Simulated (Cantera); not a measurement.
A closed system holds: 1 mol CHF3, 0.12 mol HCl, 0.4 mol H2, held at 2575 °C and 1.00 Torr.

Equilibrium computed with Cantera from the NASA thermochemical tables; the gas is ideal and each condensed phase is pure. Kinetics and transport are ignored.

```tsv
species	before	after
HF	0.501	0.811
CF4	2.32e-9	0.135
HCl	0.000349	0.0538
F	0.330	<1e-9
H	0.0493	<1e-9
C3	0.0424	<1e-9
CF	0.0273	<1e-9
Cl	0.0341	6.20e-6
C	0.00829	<1e-9
C2	0.00418	<1e-9
CF2	0.00192	<1e-9
C5	0.000478	<1e-9
H2	0.000347	<1e-9
C2H	0.000263	<1e-9
C(graphite), mol	0.386	0.700
```
Gas species are given as mole fractions.

**Question.** Which change was made?
(A) CHF3 replaced by CH3F
(B) H2 from 0.4 to 0.74 mol
(C) HCl from 0.12 to 0.06 mol
(D) temperature from 2575 °C to 577 °C

**Answer.** D, temperature from 2575 °C to 577 °C. Condensed phases not in the tables: fluorocarbon polymer. Gases not in the tables: C2F6 and larger saturated fluorocarbons
